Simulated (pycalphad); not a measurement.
Source of the numbers: pycalphad with the COST 507 light-alloy database (1999); pressure 1 atm. The data set is of 1999 and partly superseded. Diffusion is slow at the low end, where real alloys seldom reach equilibrium.

Molar enthalpy of Zr-37.65Si (at.%) in equilibrium (SER reference):

| T (K) | H (kJ/mol) | phases |
|---|---|---|
| 2800 | 67.68 | LIQUID |
| 2680 | 63.30 | LIQUID |
| 2560 | 58.92 | LIQUID |
| 2520 | 57.45 | LIQUID |
| 2440 | -17.30 | SI3ZR5 + SI2ZR3 |
| 2400 | -18.62 | SI3ZR5 + SI2ZR3 |
| 2320 | -21.22 | SI3ZR5 + SI2ZR3 |
| 2200 | -25.08 | SI3ZR5 + SI2ZR3 |
| 2080 | -28.89 | SI3ZR5 + SI2ZR3 |
| 1960 | -37.43 | SI2ZR3 + SIZR2 |
| 1840 | -41.09 | SI2ZR3 + SIZR2 |
| 1720 | -44.72 | SI2ZR3 + SIZR2 |
| 1600 | -48.33 | SI2ZR3 + SIZR2 |
| 1480 | -51.90 | SI2ZR3 + SIZR2 |
| 1360 | -55.44 | SI2ZR3 + SIZR2 |
| 1240 | -58.94 | SI2ZR3 + SIZR2 |
| 1120 | -62.41 | SI2ZR3 + SIZR2 |
| 1000 | -65.85 | SI2ZR3 + SIZR2 |
| 880 | -69.24 | SI2ZR3 + SIZR2 |
| 760 | -72.59 | SI2ZR3 + SIZR2 |
| 640 | -75.88 | SI2ZR3 + SIZR2 |
| 520 | -79.09 | SI2ZR3 + SIZR2 |

Cooling from 2520 K to 2440 K, across the freezing range, releases 74.8 kJ/mol, or 1110 J/g. The slope is 37 J/(mol K) in the liquid and 33 J/(mol K) just below the solidus, where it includes any heat of precipitation. Liquidus 2497 K, solidus 2455 K. Changes were sought between steps of 40 K, so a narrower field can be missed.

Database names, with the compositions (at.%) that they take in these runs: SI2ZR3: Zr 60 Si 40; SI3ZR5: Zr 62 Si 38; SIZR2: Zr 67 Si 33.
